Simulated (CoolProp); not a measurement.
The fluid at 293.15 K and 1.16 MPa flows at 0.7 m/s in a round tube of 2 mm bore and 0.25 µm roughness, fully developed (64/Re and Nu = 3.66 if laminar; Colebrook and Gnielinski if turbulent). The same conditions are run with several fluids, on thermodynamics alone (safety and materials aside).

The numbers come from the reference Helmholtz-energy equation of state of each fluid (c-C4F8 (RC318): Platzer 1990; n-octane: Beckmüller 2019; benzene: Thol 2012; R123: Younglove 1994; n-dodecane: Lemmon 2004) in CoolProp. The equations of Platzer and Polt are older, rougher fits.

Rank c-C4F8 (RC318), n-octane, benzene, R123, n-dodecane by Reynolds number, highest first.

c-C4F8 (RC318) (5350), R123 (4610), benzene (1890), n-octane (1790), n-dodecane (696)

```tsv
fluid	Darcy friction factor	pressure drop (Pa/m)	heat-transfer coefficient (W/(m² K))	mass flow (kg/h)
c-C4F8 (RC318)	0.0368	6880	1390	12.1
n-octane	0.0358	3080	232	5.57
benzene	0.0339	3660	262	6.96
R123	0.0384	6960	1330	11.7
n-dodecane	0.0919	8450	250	5.94
```

Transport values come from each fluid's own correlations; those of c-C4F8 (RC318) are estimates that may be off by 10 % or more.
